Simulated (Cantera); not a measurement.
A closed system holds: 1 mol TiN, 0.28 mol C, 0.059 mol N₂, equilibrated at 2202 °C and 1 atm.

These are equilibrium values from Cantera (NASA tables, ideal gas, pure condensed phases), not measurements of a reactor. Candidate condensed phases: C, Ti, TiC, TiN; 13 gas species. Mutual solubility and eutectic melting of coexisting phases are not modelled. TiN, TiC: taken at fixed stoichiometry. Condensed phases not in the tables: solid solutions among these carbides, nitrides and lower oxides. The numbers say what is thermodynamically allowed, not how fast it happens.

Base state: N₂ 1.000, Ti 1.05e-5 (mole fractions); condensed: TiC(s) + TiN(s).

What changes in the equilibrium state with this change: temperature from 2202 °C to 1477 °C?


```tsv
species	before	after
N₂	1.000	1.00
Ti	1.05e-5	<1e-9
TiC(s), mol	0.280	0
TiN(s), mol	0.720	1.00
C(graphite), mol	0	0.280
```
TiN: taken at fixed stoichiometry.
